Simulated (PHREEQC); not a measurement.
Predominance of Mn at 40 °C: total Mn 1e-08 mol/kgw, C(4) 0.0017, in an inert sodium salt; pH is set by adding NaOH or an inert acid, and the ionic strength runs from 0.015 to 0.46 mol/kgw over the map. No CO2 enters from the air. The second axis is pe, inside the stability field of water, with full redox equilibrium; C(-4) is shut off. Solids allowed: Rhodochrosite, Pyrochroite, Pyrolusite, Manganite, Hausmannite, Bixbyite. Others were left out.  Each point names the form that holds most of the Mn.

All values are PHREEQC results (ion-association model, wateq4f.dat), not measurements.

Question: At pe = 0.5, how does the predominant form change with pH (grid from 1 to 13, step 1)?

Answer: Mn+2 at pH 1 to 8; MnCO3 (aq) at pH 9 to 10; Hausmannite (solid) at pH 11 to 13.

Question: At pe = -4, how does the predominant form change with pH (grid from 5 to 13, step 1)?

Answer: Mn+2 at pH 5 to 8; MnCO3 (aq) at pH 9 to 11; MnOH+ at pH 12; Hausmannite (solid) at pH 13.

Phases and species missing from the database can't appear, and slow reactions may keep a real system off this map. At this temperature some constants are extrapolated from 25 °C, and those without enthalpy data are left unchanged.
